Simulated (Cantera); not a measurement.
Cantera with NASA thermochemical tables; ideal gases at 1 bar, condensed phases pure. Values are per mole of reaction as written; species without (g) are pure solids or liquids, kept so even where they would boil at 1 bar.

3 Ca + O3(g) ⇌ 3 CaO

```
T (K)  ΔH° (kJ)  ΔS° (J/K)  ΔG° (kJ)  log10 K
-----  --------  ---------  --------  -------
1750          …          …         …        …
1800          …          …         …        …
1850          …          …         …        …
1900          …          …         …        …
1950    -2070.9     -266.7   -1550.8    41.54
```

Q: Fill in the missing entries.

A: 
- 1750, ΔH° (kJ): -2069.8
- 1750, ΔS° (J/K): -266.1
- 1750, ΔG° (kJ): -1604.1
- 1750, log10 K: 47.88
- 1800, ΔH° (kJ): -2070.1
- 1800, ΔS° (J/K): -266.2
- 1800, ΔG° (kJ): -1590.8
- 1800, log10 K: 46.16
- 1850, ΔH° (kJ): -2070.3
- 1850, ΔS° (J/K): -266.4
- 1850, ΔG° (kJ): -1577.5
- 1850, log10 K: 44.54
- 1900, ΔH° (kJ): -2070.6
- 1900, ΔS° (J/K): -266.6
- 1900, ΔG° (kJ): -1564.2
- 1900, log10 K: 43.00
